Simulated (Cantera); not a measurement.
Feed: 1 mol acetone, 1.4 mol H₂O, 21 mol N₂, at 2750 K and 0.0133 bar.

Cantera equilibrium calculation (NASA polynomials, part measured and part estimated; ideal gas, pure solids and liquids). Candidate condensed phases: C, C₆H₆, C₇H₈, C₈H₁₈, H₂O; 136 gas species. The feed counts by its element totals alone. Kinetics and transport are ignored.

Base state: N₂ 0.689, H 0.149, CO 0.0797, H₂ 0.0634, HCN 0.0134, CN 0.00250, HNC 0.00203, C₂H₂ (acetylene) 0.000468 (mole fractions); condensed: gas only.

What changes in the equilibrium state with this change: temperature from 2750 K to 2598 K?


```json
[
 {"species": "N₂", "before": "0.689", "after": "0.708"},
 {"species": "H", "before": "0.149", "after": "0.0995"},
 {"species": "H₂", "before": "0.0634", "after": "0.0910"},
 {"species": "HCN", "before": "0.0134", "after": "0.0155"},
 {"species": "CO", "before": "0.0797", "after": "0.0820"},
 {"species": "C", "before": "0.000145", "after": "3.12e-5"},
 {"species": "C₂", "before": "3.21e-5", "after": "7.07e-6"},
 {"species": "N", "before": "1.73e-5", "after": "5.10e-6"},
 {"species": "C₃", "before": "0.000170", "after": "5.14e-5"}
]
```

What changes in the equilibrium state with this change: acetone replaced by C₃H₆?


```tsv
species	before	after
N₂	0.689	0.705
H	0.149	0.147
H₂	0.0634	0.0612
CO	0.0797	0.0482
HCN	0.0134	0.0259
C₅	3.58e-7	1.01e-5
C₄H₂	1.44e-6	2.02e-5
C₃	0.000170	0.00127
C₂N₂	5.48e-5	0.000214
C(graphite), mol	0	0.317
```
